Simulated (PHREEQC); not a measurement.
Solution (25 °C): 0.032 mol SrCl2, 0.29 mol Na2SO4 and 0.062 mol MgSO4 per kg of water. Closed to the air; pH follows from the charge balance.

Equilibrium calculation in PHREEQC: ion-association model, phreeqc.dat.

No solid was allowed to form.

**Question.** Order these S species by the share of S that they hold, largest first: SrSO4, SO4-2, MgSO4, NaSO4-.

**Answer.** SO4-2 (57 %), NaSO4- (26 %), MgSO4 (12 %), SrSO4 (5.2 %)

The ionic strength is 0.795 mol/kgw. The solution is supersaturated, for example in Celestite, so a real one may precipitate; this is no full list. Ionic strength above about 0.7 mol/kgw puts this run outside the model's range.
